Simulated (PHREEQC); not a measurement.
0.011 g of hydrous ferric oxide (600 m²/g; 0.2 weak and 0.005 strong sites per Fe, Dzombak-Morel constants, diffuse double layer) in 1 kg of water with 0.001 mol/kgw of an inert sodium salt and 0.00032 mmol/kgw CaCl2 and 0.0022 mmol/kgw NaAsO2, at 25 °C; the pH is set by adding NaOH or the inert anion's acid. No oxygen is let in. CO2 from the air is kept out. Nothing may precipitate in this run.

The numbers come from PHREEQC with the ion-association model, wateq4f.dat.

```
pH    Ca sorbed (%)  As sorbed (%)  surface charge σ (C/m²)  surface potential ψ (mV)
----  -------------  -------------  -----------------------  ------------------------
3               0.0           64.2                    0.243                       232
3.38            0.0           72.9                    0.184                       227
3.75            0.0           77.0                    0.139                       217
4.5             0.0           80.4                    0.076                       190
4.88            0.0           81.1                    0.055                       174
5.25            0.0           81.5                    0.039                       157
5.62            0.0           81.7                    0.027                       139
6.38            0.0           81.8                    0.012                        98
6.75            0.0           81.8                    0.008                        78
7.12            0.1           81.7                    0.005                        57
7.5             0.3           81.6                    0.003                        35
8.25     (withheld)     (withheld)                   -0.001                        -8
8.62     (withheld)           77.7                   -0.002                       -29
9              59.5           72.4                   -0.004                       -50
```

### Question
Fill in the missing entries.

### Answer

- 8.25, Ca sorbed (%): 6.9
- 8.25, As sorbed (%): 80.0
- 8.62, Ca sorbed (%): 25.6

Species that the database lacks are ignored. The oxide is taken as insoluble; below pH 4 it would dissolve.
